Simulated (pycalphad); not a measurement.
Effect of Zr content in Si-Zr

Source of the numbers: pycalphad with the COST 507 light-alloy database (1999); pressure 1 atm. The data set is of 1999 and partly superseded. Amounts are mole fractions of atoms.

```csv
alloy,liquidus (K),first solid,solidus (K),phases at 1200 K
Si-43.77Zr (wt.%),1982,SIZR,1635,"SI2ZR 0.58, diamond (Si) 0.42"
Si-67.17Zr (wt.%),?,SIZR,?,?
Si-81.75Zr (wt.%),2524,SI4ZR5,2492,"SI2ZR3 0.54, SI4ZR5 0.46"
Si-91.71Zr (wt.%),2291,SI3ZR5,1814,"SIZR3 0.91, bcc 0.09"
```

Problem. Fill in the missing entries.

Solution. 
- Si-67.17Zr (wt.%), liquidus (K): 2412
- Si-67.17Zr (wt.%), solidus (K): 1900
- Si-67.17Zr (wt.%), phases at 1200 K: SI2ZR 0.68, SIZR 0.32

Database names, with the compositions (at.%) that they take in these runs: SI2ZR: Si 67 Zr 33; SIZR: Si 50 Zr 50; SI4ZR5: Zr 56 Si 44; SI2ZR3: Zr 60 Si 40; SIZR3: Zr 75 Si 25.
